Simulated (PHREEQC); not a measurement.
Solution (55 °C): 0.0045 mol KH2PO4 and 0.048 mol HF per kg of water. It is in equilibrium with CO2 at log p = -1 (atm). Otherwise closed; pH follows from the charge balance.

All values are PHREEQC results (ion-association model, wateq4f.dat), not measurements.

```
quantity                   before     after
------------------------  -------  --------
pH                           2.46      3.56
ionic strength (mol/kgw)  0.00828  0.000326
HF (mol/kgw)               0.0391  0.000200
F- (mol/kgw)              0.00473  0.000280
H2PO4- (mol/kgw)          0.00275   4.26e-5
H3PO4 (mol/kgw)           0.00175   2.34e-6
```

What was changed between the two runs?
A. KH2PO4 from 0.0045 to 0.00495 mol/kgw
B. HF replaced by NaF at the same molality
C. HF from 0.048 to 0.0096 mol/kgw
D. diluted 100-fold with water
E. 0.0016 mol/kgw H4SiO4 added

D, diluted 100-fold with water

This is a speciation only: nothing precipitates in the calculation. wateq4f.dat counts part of the HF as a dimer, H2F2, which phreeqc.dat doesn't know; its constant is uncertain. H3PO4, which wateq4f.dat lacks, is added to it with the constant of phreeqc.dat. Away from 25 °C the constants follow the database's enthalpies or fits; those with neither stay at their 25 °C values.
